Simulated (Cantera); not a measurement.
A Cantera script and its output.

```python
import numpy as np
import cantera as ct

gas = ct.Solution("gri30.yaml")
gas.TPX = 1775, 100000, {'CH4': 1, 'CO': 0.49, 'O2': 4.32, 'N2': 16.2, 'CO2': 0.5}
reactor = ct.IdealGasConstPressureReactor(gas, energy="on", clone=False)
net = ct.ReactorNet([reactor])
net.rtol, net.atol = 1e-08, 1e-16
show = ['CH4', 'CO', 'O2', 'OH', 'CH2O', 'H2O2', 'CH3']
times = np.geomspace(2e-06, 2, 11)

steps = ct.SolutionArray(gas, extra=["t"])
rows = []
print(f"{'t/s':>10s}{'T/K':>9s}{'P/Pa':>11s}" + "".join(f"{s:>11s}" for s in show))
for t in times:
    while net.time < t:
        t_next = net.step()
        steps.append(gas.state, t=t_next)
    rows.append([np.interp(t, steps.t, y) for y in (steps.T, steps.P, *steps(*show).X.T)])
    print(f"{t:10.3e}{rows[-1][0]:9.1f}{rows[-1][1]:11.4g}" + "".join(f"{x:11.3e}" for x in rows[-1][2:]))
rate = np.gradient(steps.T, steps.t)
print("integrator steps:", len(steps.t))
if steps.T.max() > steps.T[0] + 200:
    print(f"time of steepest temperature rise: {steps.t[rate.argmax()]:.4e} s")
gas.TPX = 1775, 100000, {'CH4': 1, 'CO': 0.49, 'O2': 4.32, 'N2': 16.2, 'CO2': 0.5}
gas.equilibrate("HP")
print(f"equilibrium (HP): T = {gas.T:.1f} K  " + "  ".join(f"{s} {gas[s].X[0]:.3e}" for s in show))
```

Output:

```
       t/s      T/K       P/Pa        CH4         CO         O2         OH       CH2O       H2O2        CH3
 2.000e-06   1775.0      1e+05  4.442e-02  2.177e-02  1.919e-01  7.211e-07  1.101e-07  6.381e-09  7.255e-06
 7.962e-06   1774.9      1e+05  4.438e-02  2.177e-02  1.919e-01  1.273e-06  2.533e-06  3.282e-08  3.815e-05
 3.170e-05   1774.7      1e+05  4.413e-02  2.176e-02  1.918e-01  4.478e-06  5.933e-05  1.273e-07  2.216e-04
 1.262e-04   2123.4      1e+05  4.829e-03  4.979e-02  1.375e-01  4.400e-03  1.049e-03  2.388e-06  2.096e-03
 5.024e-04   2555.7      1e+05  4.125e-18  1.701e-02  9.355e-02  1.485e-02  1.589e-11  1.605e-07  6.286e-17
 2.000e-03   2591.5      1e+05  4.218e-18  1.441e-02  9.160e-02  1.374e-02  1.371e-11  2.013e-07  5.666e-17
 7.962e-03   2582.1      1e+05  4.031e-18  1.408e-02  8.789e-02  1.325e-02  1.315e-11  1.946e-07  5.261e-17
 3.170e-02   2577.1      1e+05  3.934e-18  1.391e-02  8.596e-02  1.300e-02  1.287e-11  1.911e-07  5.055e-17
 1.262e-01   2577.0      1e+05  3.933e-18  1.391e-02  8.593e-02  1.300e-02  1.287e-11  1.911e-07  5.053e-17
 5.024e-01   2577.0      1e+05  3.933e-18  1.391e-02  8.593e-02  1.300e-02  1.287e-11  1.911e-07  5.053e-17
 2.000e+00   2577.0      1e+05  3.933e-18  1.391e-02  8.593e-02  1.300e-02  1.287e-11  1.911e-07  5.053e-17
integrator steps: 1640
time of steepest temperature rise: 1.2646e-04 s
equilibrium (HP): T = 2577.0 K  CH4 5.762e-18  CO 1.391e-02  O2 8.593e-02  OH 1.300e-02  CH2O 1.287e-11  H2O2 1.911e-07  CH3 7.404e-17
```

Cantera simulation using GRI-Mech 3.0 (53 species, 325 reactions); the numbers are that mechanism's predictions, not measurements.
